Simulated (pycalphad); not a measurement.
Source of the numbers: pycalphad with the COST 507 light-alloy database (1999); pressure 1 atm. No gas phase is included, though pure Mn would boil below 2350 K. These are 1990s assessments: newer ones move some temperatures and phases. Diffusion is slow at the low end, where real alloys seldom reach equilibrium.

Mn-42.38Si (wt.%): equilibrium cooling sequence

| T (K) | phases above | phases below |
|---|---|---|
| 1489.2 | LIQUID | LIQUID + MNSI |
| 1423.4 | LIQUID + MNSI | MN11SI19 + MNSI |

Changes were sought between steps of 100 K, so a narrower field can be missed.

Database names, with the compositions (at.%) that they take in these runs: MNSI: Mn 50 Si 50; MN11SI19: Si 63 Mn 37.
